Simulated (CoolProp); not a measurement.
The fluid at 318.04 K and 0.0734 MPa expands adiabatically to 0.00743 MPa with isentropic efficiency 0.85. The same conditions are run with several fluids, on thermodynamics alone (safety and materials aside).

Values from CoolProp's reference Helmholtz-energy equation of state of each fluid (n-pentane: Thol 2019; R227EA: Lemmon 2016; normal hydrogen: Leachman 2009; CF3OCH3 (HFE-143m): Akasaka 2012; chlorine: Thol 2021).

```json
[
 {"fluid": "n-pentane", "work (kJ/kg)": "65.0", "final temperature (K)": "277.1", "final density (kg/m³)": "0.234"},
 {"fluid": "R227EA", "work (kJ/kg)": "28.0", "final temperature (K)": "282.1", "final density (kg/m³)": "0.540"},
 {"fluid": "normal hydrogen", "work (kJ/kg)": "1860", "final temperature (K)": "185.1", "final density (kg/m³)": "0.00973"},
 {"fluid": "CF3OCH3 (HFE-143m)", "work (kJ/kg)": "46.0", "final temperature (K)": "265.7", "final density (kg/m³)": "0.337"},
 {"fluid": "chlorine", "work (kJ/kg)": "55.2", "final temperature (K)": "198.4", "final density (kg/m³)": "0.320"}
]
```
